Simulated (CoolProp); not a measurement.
Vapour-liquid equilibrium of R125 (1) + CF3OCH3 (HFE-143m) (2) at 246.2 K; x and y are mole fractions of (1).

Computed with CoolProp (multi-fluid Helmholtz-energy mixture model, Lemmon 2005 and Akasaka 2012; pair parameters Bell 2016).

```json
[
 {"x": "0.05", "bubble pressure, mixture model (MPa)": "0.09462", "bubble pressure, Raoult's law (MPa)": "0.09576", "y, mixture model": "[?]", "y, Raoult's law": "0.135"},
 {"x": "0.15", "bubble pressure, mixture model (MPa)": "0.1101", "bubble pressure, Raoult's law (MPa)": "0.1128", "y, mixture model": "[?]", "y, Raoult's law": "0.343"},
 {"x": "0.25", "bubble pressure, mixture model (MPa)": "0.1263", "bubble pressure, Raoult's law (MPa)": "0.1299", "y, mixture model": "0.474", "y, Raoult's law": "0.496"},
 {"x": "0.35", "bubble pressure, mixture model (MPa)": "[?]", "bubble pressure, Raoult's law (MPa)": "0.1470", "y, mixture model": "[?]", "y, Raoult's law": "0.614"},
 {"x": "0.45", "bubble pressure, mixture model (MPa)": "0.1602", "bubble pressure, Raoult's law (MPa)": "0.1641", "y, mixture model": "0.694", "y, Raoult's law": "0.708"},
 {"x": "0.55", "bubble pressure, mixture model (MPa)": "0.1776", "bubble pressure, Raoult's law (MPa)": "0.1811", "y, mixture model": "0.773", "y, Raoult's law": "0.783"},
 {"x": "0.65", "bubble pressure, mixture model (MPa)": "0.1952", "bubble pressure, Raoult's law (MPa)": "0.1982", "y, mixture model": "0.839", "y, Raoult's law": "0.846"},
 {"x": "0.75", "bubble pressure, mixture model (MPa)": "[?]", "bubble pressure, Raoult's law (MPa)": "0.2153", "y, mixture model": "0.894", "y, Raoult's law": "0.899"},
 {"x": "0.85", "bubble pressure, mixture model (MPa)": "[?]", "bubble pressure, Raoult's law (MPa)": "0.2324", "y, mixture model": "[?]", "y, Raoult's law": "0.944"},
 {"x": "0.95", "bubble pressure, mixture model (MPa)": "0.2489", "bubble pressure, Raoult's law (MPa)": "0.2494", "y, mixture model": "0.981", "y, Raoult's law": "0.983"}
]
```

**Question.** Fill in the missing entries.

**Answer.** 
- 0.05, y, mixture model: 0.121
- 0.15, y, mixture model: 0.320
- 0.35, bubble pressure, mixture model (MPa): 0.1430
- 0.35, y, mixture model: 0.596
- 0.75, bubble pressure, mixture model (MPa): 0.2130
- 0.85, bubble pressure, mixture model (MPa): 0.2309
- 0.85, y, mixture model: 0.941

The largest gap from Raoult's law is -2.8 % in bubble pressure, at x = 0.25. No azeotrope shows between x = 0.05 and 0.95.

Pair parameters are fitted to limited data, so mixtures are less certain than the pure fluids.
